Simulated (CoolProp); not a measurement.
The fluid at 244.66 K and 2.05 MPa (liquid) is heated at constant pressure to 390.6 K. The same conditions are run with several fluids, on thermodynamics alone (safety and materials aside).

The numbers come from the reference Helmholtz-energy equation of state of each fluid (c-C4F8 (RC318): Platzer 1990; R1132(E): Akasaka 2024; R1123: Akasaka 2020; R22: Kamei 1995; n-hexane: Thol 2019) in CoolProp. The equations of Platzer and Polt are older, rougher fits.

```
fluid           heat (kJ/kg)  final phase  final density (kg/m³)
--------------  ------------  -----------  ---------------------
c-C4F8 (RC318)           224          gas                    183
R1132(E)                 416          gas                   44.8
R1123                    321          gas                   57.1
R22                      311          gas                   62.5
n-hexane                 345       liquid                    566
```
